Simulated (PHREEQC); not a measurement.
Part of a PHREEQC output (ion-association model, wateq4f.dat) (species under 1e-09 mol/kgw left out):

```
Initial solution 1.

-----------------------------Solution composition------------------------------

	Elements           Molality       Moles

	Cl                1.011e-01   1.011e-01
	Cu(2)             2.500e-03   2.500e-03
	Fe(3)             3.200e-02   3.200e-02

----------------------------Description of solution----------------------------

                                       pH  =   1.829      Charge balance
                                       pe  =   4.000
                        Activity of water  =   0.998
                 Ionic strength (mol/kgw)  =   1.422e-01
                       Mass of water (kg)  =   1.000e+00
                 Total alkalinity (eq/kg)  =  -6.407e-02
                       Temperature (°C)  =  85.00
                  Electrical balance (eq)  =   9.043e-14
 Percent error, 100*(Cat-|An|)/(Cat+|An|)  =   0.00
                               Iterations  =  14
                                  Total H  = 1.110498e+02
                                  Total O  = 5.552487e+01

----------------------------Distribution of species----------------------------

                                               Log       Log       Log    mole V
   Species          Molality    Activity  Molality  Activity     Gamma  cm³/mol

   H+              1.872e-02   1.482e-02    -1.728    -1.829    -0.101      0.00
   H2O             5.551e+01   9.977e-01     1.744    -0.001     0.000     18.60
Cl            1.011e-01
   Cl-             8.844e-02   6.283e-02    -1.053    -1.202    -0.148     (0)
   FeCl+2          1.089e-02   3.201e-03    -1.963    -2.495    -0.532     (0)
   CuCl+           1.144e-03   8.209e-04    -2.942    -3.086    -0.144     (0)
   FeCl2+          2.509e-04   1.844e-04    -3.601    -3.734    -0.134     (0)
   CuCl2           4.601e-05   4.754e-05    -4.337    -4.323     0.014     (0)
   FeCl3           1.121e-06   1.159e-06    -5.950    -5.936     0.014     (0)
   CuCl3-          3.579e-08   2.568e-08    -7.446    -7.590    -0.144     (0)
Cu(2)         2.500e-03
   Cu+2            1.310e-03   4.206e-04    -2.883    -3.376    -0.493     (0)
   CuCl+           1.144e-03   8.209e-04    -2.942    -3.086    -0.144     (0)
   CuCl2           4.601e-05   4.754e-05    -4.337    -4.323     0.014     (0)
   CuCl3-          3.579e-08   2.568e-08    -7.446    -7.590    -0.144     (0)
Fe(3)         3.200e-02
   FeCl+2          1.089e-02   3.201e-03    -1.963    -2.495    -0.532     (0)
   FeOH+2          9.689e-03   2.848e-03    -2.014    -2.546    -0.532     (0)
   Fe2(OH)2+4      3.807e-03   2.771e-05    -2.419    -4.557    -2.138     (0)
   Fe+3            2.827e-03   3.463e-04    -2.549    -3.461    -0.912     (0)
   Fe(OH)2+        5.677e-04   4.219e-04    -3.246    -3.375    -0.129     (0)
   FeCl2+          2.509e-04   1.844e-04    -3.601    -3.734    -0.134     (0)
   Fe3(OH)4+5      5.332e-05   2.434e-08    -4.273    -7.614    -3.341     (0)
   FeCl3           1.121e-06   1.159e-06    -5.950    -5.936     0.014     (0)
   Fe(OH)3         3.123e-08   3.227e-08    -7.505    -7.491     0.014     (0)

------------------------------Saturation indices-------------------------------

  Phase               SI** log IAP   log K(358 K,   1 atm)

  Atacamite        -7.51     -2.47    5.04  Cu2(OH)3Cl
  Cu(OH)2          -6.49      0.28    6.77  Cu(OH)2
  Fe(OH)2.7Cl.3     4.15      1.11   -3.04  Fe(OH)2.7Cl0.3
  Fe(OH)3(a)       -2.87      2.02    4.89  Fe(OH)3
  Goethite          4.80      2.02   -2.78  FeOOH
  H2(g)           -11.66    -15.02   -3.37  H2
  H2O(g)           -0.22     -0.00    0.22  H2O
  Hematite         11.85      4.05   -7.80  Fe2O3
  Maghemite        -2.34      4.05    6.39  Fe2O3
  Melanothallite   -8.00     -5.78    2.22  CuCl2
  O2(g)           -43.10    -46.21   -3.11  O2
  Tenorite         -5.47      0.28    5.75  CuO

**For a gas, SI = log10(fugacity). Fugacity = pressure * phi / 1 atm.
  For ideal gases, phi = 1.
```

**Question.** What share of the Cl does its main species hold, and what mean charge does dissolved Cl carry?

**Answer.** Cl- holds 88 % of the Cl; over all its species the charge per Cl is -0.65.

No solid was allowed to form. The solution is supersaturated, for example in Hematite (slow to form), Goethite (slow to form), so a real one may precipitate; this is no full list. Complexes and solids missing from the database can't appear. At this temperature some constants are extrapolated from 25 °C, and those without enthalpy data are left unchanged. Rows of some solids may be left out of the saturation table. The pe isn't typed and stays at its default of 4, so the indices of metals, sulfur and redox gases mean little. Solids whose constants lack an enthalpy keep their 25 °C log K in the table.
